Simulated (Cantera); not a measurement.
A perfectly stirred reactor is fed with C₂H₆ : O₂ : N₂ = 1 : 2.06 : 13.6 (molar parts), at 750 Torr; it is adiabatic with a 425 K inlet, and is followed from long to short residence time, starting on the burning branch (τ in s: 0.098, 0.033, 0.011, 0.0037, 0.0013, 0.00042, 0.00014, 4.8e-05, 1.6e-05, 5.4e-06).

Computed with Cantera and GRI-Mech 3.0 (53 species, 325 reactions).

Predict: blow-out, bracketed by the residence times tried; x(C₂H₆) at τ = 98.0 ms; x(O₂) at τ = 98.0 ms; x(C₂H) at τ = 98.0 ms; x(H₂O₂) at τ = 98.0 ms; x(H₂O) at τ = 98.0 ms; x(C₂H₆) at τ = 0.420 ms; x(O₂) at τ = 0.420 ms.


```json
{
  "blow_out_bracketed_by_the_residence_times_tried": "burning at 11.0 ms, out at 3.70 ms",
  "x(C₂H₆) at τ = 98.0 ms": "0.000116",
  "x(O₂) at τ = 98.0 ms": "0.00213",
  "x(C₂H) at τ = 98.0 ms": "2.14e-8",
  "x(H₂O₂) at τ = 98.0 ms": "1.50e-8",
  "x(H₂O) at τ = 98.0 ms": "0.0993",
  "x(C₂H₆) at τ = 0.420 ms": "0.0600",
  "x(O₂) at τ = 0.420 ms": "0.124"
}
```
